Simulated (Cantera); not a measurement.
# Premixed flame

A freely propagating, adiabatic, planar premixed flame of C2H6 : O2 : N2 = 1 : 4.02 : 15.1 (molar parts), equivalence ratio 0.87, unburnt at 425 K and 0.350 bar; mixture-averaged transport, grid criteria slope 0.08 and curve 0.16, no radiation.

Cantera simulation using GRI-Mech 3.0 (53 species, 325 reactions); the numbers are that mechanism's predictions, not measurements. Burning velocities carry a grid error of a few per cent, more on coarse grids.

```tsv
z (mm)	T (K)	u (m/s)	x C2H6	x O2	x C2H	x CO2	x HCO	x CH2CO
-2.64	425	0.812	0.0497	0.200	<1e-8	8.96e-8	<1e-8	<1e-8
-1.76	426	0.815	0.0496	0.199	<1e-8	1.83e-6	<1e-8	2.61e-8
-1.32	431	0.825	0.0495	0.199	<1e-8	1.40e-5	<1e-8	2.38e-7
-0.880	473	0.911	0.0487	0.195	<1e-8	0.000210	<1e-8	4.82e-6
-0.440	824	1.62	0.0374	0.165	<1e-8	0.00379	3.08e-7	0.000130
-0.220	1229	2.46	0.0183	0.127	<1e-8	0.0109	1.22e-5	0.000453
0	1616	3.29	0.00165	0.0821	4.79e-7	0.0235	7.76e-5	0.000628
0.220	1759	3.59	8.55e-6	0.0565	3.69e-7	0.0379	1.91e-5	0.000143
0.440	1794	3.65	<1e-8	0.0469	1.84e-8	0.0495	9.22e-7	8.80e-6
0.880	1833	3.71	<1e-8	0.0409	<1e-8	0.0625	2.80e-8	2.27e-8
1.76	1886	3.79	<1e-8	0.0377	<1e-8	0.0703	1.69e-8	<1e-8
3.52	1951	3.91	<1e-8	0.0356	<1e-8	0.0739	1.04e-8	<1e-8
7.04	2028	4.04	<1e-8	0.0332	<1e-8	0.0776	<1e-8	<1e-8
```
x: mole fraction of selected species; z is measured from the peak of heat release.

```
Property                      Value
------------------------  ---------
laminar burning velocity  81.1 cm/s
thermal thickness          0.880 mm
peak x(C2H)                 7.45e-7
peak x(HCO)                 7.83e-5
peak x(CH2CO)              0.000674
grid points                     148
```
